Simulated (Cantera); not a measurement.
Cantera run:

```python
import numpy as np
import cantera as ct

gas_names = """
    O2
""".split()
cond_names = """
    Ti(a) Ti(b) Ti(L) Ti2O3(a) Ti2O3(b) Ti2O3(L)
""".split()


def load(file, names, dense=False):
    # The tables refer to 1 bar. Condensed volumes are neglected.
    table = {s.name: s for s in ct.Species.list_from_file(file)}
    out = []
    for n in names:
        d = dict(table[n].input_data)
        d["thermo"] = dict(d["thermo"], **{"reference-pressure": 1e5})
        if dense:
            d["equation-of-state"] = {"model": "constant-volume", "density": "1e6 g/cm^3"}
        out.append(ct.Species.from_dict(d))
    return out


species = {s.name: s for s in load("nasa_gas.yaml", gas_names) + load("nasa_condensed.yaml", cond_names)}
# Each term lists the table entries of one substance; the one whose range holds T is used.
reactions = {
    '4 Ti + 3 O2(g) = 2 Ti2O3':
        [(-4, ['Ti(a)', 'Ti(b)', 'Ti(L)']), (-3, ['O2']), (2, ['Ti2O3(a)', 'Ti2O3(b)', 'Ti2O3(L)'])],
}


def pick(names, T):
    return next(species[n] for n in names if species[n].thermo.min_temp <= T <= species[n].thermo.max_temp)


results = []
for label, terms in reactions.items():
    print(label)
    print("     T/K   dH/kJ  dS/(J/K)   dG/kJ   log10 K")
    for T in [300, 448, 498, 548, 598, 648, 698, 748, 798, 848]:
        used = [(nu, pick(names, T)) for nu, names in terms]
        dH = sum(nu * s.thermo.h(T) for nu, s in used) / 1e6
        dS = sum(nu * s.thermo.s(T) for nu, s in used) / 1e3
        dG = dH - T * dS / 1e3
        logK = -dG * 1e6 / (ct.gas_constant * T * np.log(10))
        results.append((label, T, dH, dS, dG, logK, [s.name for _, s in used]))
        print(f"{T:8g} {dH:8.1f} {dS:8.1f} {dG:8.1f} {logK:8.2f}")
```

It prints:

```
4 Ti + 3 O2(g) = 2 Ti2O3
     T/K   dH/kJ  dS/(J/K)   dG/kJ   log10 K
     300  -3041.6   -583.2  -2866.7   499.12
     448  -3037.3   -572.2  -2780.9   324.24
     498  -3031.8   -560.6  -2752.6   288.71
     548  -3028.9   -555.0  -2724.7   259.71
     598  -3025.8   -549.6  -2697.1   235.59
     648  -3022.6   -544.5  -2669.8   215.20
     698  -3019.4   -539.7  -2642.7   197.76
     748  -3016.1   -535.2  -2615.8   182.66
     798  -3012.9   -531.1  -2589.2   169.47
     848  -3009.8   -527.2  -2562.7   157.85
```

Source: NASA polynomial tables (part measured, part estimated), evaluated in Cantera. Condensed species are held in their standard states even where they would react or evaporate.
